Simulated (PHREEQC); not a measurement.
Predominance of Ag at 25 °C: total Ag 0.0002 mol/kgw, F 0.00028, in an inert sodium salt; pH is set by adding NaOH or an inert acid, and the ionic strength runs from 0.0026 to 0.14 mol/kgw over the map. No CO2 enters from the air. The second axis is pe, inside the stability field of water, with full redox equilibrium. The run lets Ag2O, AgMetal precipitate or redissolve, and no other solid.  Each point names the form that holds most of the Ag.

All values are PHREEQC results (ion-association model, wateq4f.dat), not measurements.

Question: Which form predominates at each of these points? (1) pH 4, pe 11 (Eh 0.65 V); (2) pH 7, pe -1 (Eh -0.06 V); (3) pH 3, pe 6.5 (Eh 0.38 V); (4) pH 1, pe 14 (Eh 0.83 V).

Answer: (1) Ag+; (2) AgMetal (solid); (3) AgMetal (solid); (4) Ag+.

Phases and species missing from the database can't appear, and slow reactions may keep a real system off this map.
